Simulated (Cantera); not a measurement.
# Premixed flame

A freely propagating, adiabatic, planar premixed flame of C₂H₄ : O₂ : N₂ = 1 : 2.73 : 10.3 (molar parts), equivalence ratio 1.1, unburnt at 575 K and 120 Torr; mixture-averaged transport, grid criteria slope 0.08 and curve 0.16, no radiation.

Computed with Cantera and GRI-Mech 3.0 (53 species, 325 reactions). GRI-Mech 3.0 was tuned for natural gas; its chemistry of ethylene as a main component is partial and can be far from experiment. Burning velocities carry a grid error of a few per cent, more on coarse grids.

```tsv
z (mm)	T (K)	u (m/s)	x C₂H₄	x O₂	x O	x NO₂	x CH₂	x H₂O
-4.03	575	2.91	0.0713	0.195	<1e-8	<1e-8	<1e-8	7.45e-7
-2.68	575	2.91	0.0712	0.194	<1e-8	<1e-8	<1e-8	1.62e-5
-2.01	576	2.92	0.0711	0.194	<1e-8	<1e-8	<1e-8	0.000116
-1.34	585	2.98	0.0707	0.193	2.05e-7	<1e-8	<1e-8	0.00106
-0.671	839	4.35	0.0602	0.171	2.78e-5	1.00e-8	4.24e-6	0.0197
-0.336	1259	6.67	0.0371	0.131	0.000325	<1e-8	3.10e-5	0.0491
0	1674	9.07	0.0112	0.0852	0.00146	<1e-8	0.000109	0.0785
0.336	1914	10.5	0.00130	0.0533	0.00400	<1e-8	9.78e-5	0.0962
0.671	1987	10.9	6.37e-5	0.0374	0.00713	<1e-8	1.81e-5	0.103
1.34	2013	11.0	6.28e-8	0.0270	0.00961	<1e-8	8.06e-8	0.103
2.68	2032	11.1	<1e-8	0.0228	0.0101	<1e-8	<1e-8	0.0988
5.37	2052	11.1	<1e-8	0.0213	0.00985	<1e-8	<1e-8	0.0979
10.7	2080	11.3	<1e-8	0.0206	0.00926	<1e-8	<1e-8	0.0992
```
x: mole fraction of selected species; z is measured from the peak of heat release.

| Property | Result |
|---|---|
| laminar burning velocity | 291 cm/s |
| thermal thickness | 1.34 mm |
| peak x(O) | 0.0101 |
| peak x(CH₂) | 0.000127 |
| grid points | 166 |
